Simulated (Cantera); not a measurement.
Input: 1 mol Ti, 15 mol N2, held at 0.0975 Torr.

Equilibrium computed with Cantera from the NASA thermochemical tables; the gas is ideal and each condensed phase is pure. Candidate condensed phases: Ti, TiN; 3 gas species. TiN: taken at fixed stoichiometry. The numbers say what is thermodynamically allowed, not how fast it happens.

x: gas mole fraction; n: condensed amount in mol.

| T (°C) | x N2 | x Ti | x N | n TiN(s) |
|---|---|---|---|---|
| 400 | 1.00 | <1e-12 | <1e-12 | 1.00 |
| 600 | 1.00 | <1e-12 | <1e-12 | 1.00 |
| 800 | 1.00 | <1e-12 | <1e-12 | 1.00 |
| 1000 | 1.00 | <1e-12 | <1e-12 | 1.00 |
| 1200 | 1.00 | ___ | ___ | 1.00 |
| 1400 | 1.00 | ___ | ___ | 1.000 |
| 1600 | 1.000 | 3.45e-5 | 1.12e-8 | 1.000 |
| 1800 | 0.995 | 0.00456 | 2.18e-7 | 0.933 |
| 2000 | 0.937 | 0.0625 | 2.46e-6 | 0 |

**Question.** Complete the blanks.

**Answer.** 
- 1200, x Ti: 3.39e-11
- 1200, x N: 2.64e-12
- 1400, x Ti: 7.93e-8
- 1400, x N: 2.82e-10
